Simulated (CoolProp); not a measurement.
A single-stage vapour-compression cycle with CF3OCH3 (HFE-143m): evaporating at 281.15 K (dew point), condensing at 328.15 K (bubble point), superheat 2 K, subcooling 0 K, compressor efficiency 0.85, no pressure losses. Each further row changes one setting.

Model: reference Helmholtz-energy equation of state, Akasaka 2012, in CoolProp.

```tsv
case	cooling COP	pressure ratio	discharge temperature (K)	refrigerating effect (kJ/kg)	volumetric capacity (kJ/m³)
as stated	3.75	3.76	334.4	123	1980
evaporating temperature 286.15 K	4.40	3.19	333.8	126	2380
condensing temperature 323.15 K	4.39	3.33	329.2	131	2110
subcooling 5 K	4.00	3.76	334.4	131	2110
superheat 12 K	3.83	3.76	344.0	133	2030
compressor efficiency 0.75	3.31	3.76	337.9	123	1980
```
